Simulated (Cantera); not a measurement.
Input (Python, Cantera) and output of one run.

```python
import numpy as np
import cantera as ct

gas_names = [...]  # 136 gases of nasa_gas.yaml made of C, H, N, O
cond_names = """
    C(gr) C6H6(L) C7H8(L) C8H18(L),n-octa H2O(s) H2O(L)
""".split()


# ... load() reads the species with a 1 bar reference pressure and builds the phases ...
atoms = {
    'C2H5OH': {'C': 2, 'H': 6, 'O': 1},
    'H2O': {'H': 2, 'O': 1},
    'N2': {'N': 2},
}
top_T = {'C(gr)': 4500}  # K; cautious upper limits of use, not melting points


# ... equilibrate(T, P, feed) seeds the gas with the atoms and calls Mixture.equilibrate('TP', solver="vcs", rtol=1e-11, max_steps=5000) ...
results = []
feed = {'C2H5OH': 1, 'H2O': 0.034, 'N2': 0.23}  # mol
T = 1425  # K
P = 79000  # Pa
mix = equilibrate(T, P, feed)
results.append((T, P, feed, dict(zip(mix.species_names, mix.species_moles))))
print(gas.report(threshold=0.001))
for i in range(1, mix.n_phases):
    print(f"{mix.phase(i).name:16s} {mix.phase_moles(i):12.5e} mol")
```

It prints:

```
       temperature   1425 K
          pressure   79000 Pa
           density   0.064632 kg/m^3
  mean mol. weight   9.6932 kg/kmol
   phase of matter   gas

                          1 kg             1 kmol
                     ---------------   ---------------
          enthalpy        8.0762e+05        7.8285e+06  J
   internal energy       -4.1469e+05       -4.0196e+06  J
           entropy             21229        2.0577e+05  J/K
    Gibbs function       -2.9443e+07        -2.854e+08  J
 heat capacity c_p            3400.6             32963  J/K
 heat capacity c_v            2542.8             24648  J/K

                      mass frac. Y      mole frac. X     chem. pot. / RT
                     ---------------   ---------------   ---------------
               CH4         0.0024406         0.0014746           -40.179
                CO           0.69501           0.24052           -37.595
                H2           0.14639           0.70385           -19.042
                N2           0.15477          0.053554           -29.018
     [ +132 minor]         0.0013899        0.00060507

C(gr)             9.61137e-01 mol
```

Equilibrium computed with Cantera from the NASA thermochemical tables; the gas is ideal and each condensed phase is pure.
